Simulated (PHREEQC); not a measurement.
Part of a PHREEQC output (ion-association model, phreeqc.dat) (species under 1e-09 mol/kgw left out):

```
Initial solution 1.

-----------------------------Solution composition------------------------------

	Elements           Molality       Moles

	C(4)              1.197e-02   1.197e-02  Equilibrium with CO2(g)
	N(5)              7.100e-05   7.100e-05
	Na                6.200e-02   6.200e-02
	P                 6.200e-02   6.200e-02

----------------------------Description of solution----------------------------

                                       pH  =   4.423      Charge balance
                                       pe  =   4.000
    Specific Conductance (µS/cm,  85°C)  = 11482
                        Density (g/cm³)  =   0.97403
                               Volume (L)  =   1.03485
                        Activity of water  =   0.998
                 Ionic strength (mol/kgw)  =   6.230e-02
                       Mass of water (kg)  =   1.000e+00
                 Total alkalinity (eq/kg)  =  -7.100e-05
                       Total CO2 (mol/kg)  =   1.197e-02
                       Temperature (°C)  =  85.00
                  Electrical balance (eq)  =  -1.288e-14
 Percent error, 100*(Cat-|An|)/(Cat+|An|)  =  -0.00
                               Iterations  =  13
                                  Total H  = 1.111369e+02
                                  Total O  = 5.577854e+01

----------------------------Distribution of species----------------------------

                                               Log       Log       Log    mole V
   Species          Molality    Activity  Molality  Activity     Gamma  cm³/mol

   H+              4.561e-05   3.777e-05    -4.341    -4.423    -0.082      0.00
   OH-             1.093e-08   8.459e-09    -7.961    -8.073    -0.111     -4.48
   H2O             5.551e+01   9.977e-01     1.744    -0.001     0.000     18.60
C(4)          1.197e-02
   CO2             1.177e-02   1.194e-02    -1.929    -1.923     0.006     37.74
   HCO3-           1.741e-04   1.386e-04    -3.759    -3.858    -0.099     25.82
   (CO2)2          1.057e-05   1.072e-05    -4.976    -4.970     0.006     75.48
   NaHCO3          2.838e-06   2.879e-06    -5.547    -5.541     0.006      1.80
   NaCO3-          3.933e-09   3.091e-09    -8.405    -8.510    -0.105     -0.65
N(5)          7.100e-05
   NO3-            7.100e-05   5.448e-05    -4.149    -4.264    -0.115     32.52
Na            6.200e-02
   Na+             6.198e-02   4.900e-02    -1.208    -1.310    -0.102      0.45
   NaHPO4-         1.272e-05   1.013e-05    -4.895    -4.994    -0.099     40.07
   NaHCO3          2.838e-06   2.879e-06    -5.547    -5.541     0.006      1.80
   NaCO3-          3.933e-09   3.091e-09    -8.405    -8.510    -0.105     -0.65
P             6.200e-02
   H2PO4-          6.123e-02   4.875e-02    -1.213    -1.312    -0.099     31.57
   H3PO4           4.848e-04   4.918e-04    -3.314    -3.308     0.006     49.16
   HPO4-2          2.697e-04   1.060e-04    -3.569    -3.975    -0.405      3.58
   NaHPO4-         1.272e-05   1.013e-05    -4.895    -4.994    -0.099     40.07

------------------------------Saturation indices-------------------------------

  Phase               SI** log IAP   log K(358 K,   1 atm)

  CO2(g)           -0.00     -1.92   -1.92  CO2	 Pressure   1.0 atm, phi 0.997
  H2(g)           -17.09    -20.21   -3.12  H2
  H2O(g)           -0.25     -0.00    0.25  H2O
  O2(g)           -32.73    -35.84   -3.11  O2

**For a gas, SI = log10(fugacity). Fugacity = pressure * phi / 1 atm.
  For ideal gases, phi = 1.
```

**Question.** What share of the C does its main species hold, and what mean charge does dissolved C carry?

**Answer.** CO2 holds 98 % of the C; over all its species the charge per C is -0.01.

This is a speciation only: nothing precipitates in the calculation. At this temperature some constants are extrapolated from 25 °C, and those without enthalpy data are left unchanged. Rows of some solids may be left out of the saturation table. The pe isn't typed and stays at its default of 4, so the indices of metals, sulfur and redox gases mean little. Solids whose constants lack an enthalpy keep their 25 °C log K in the table.
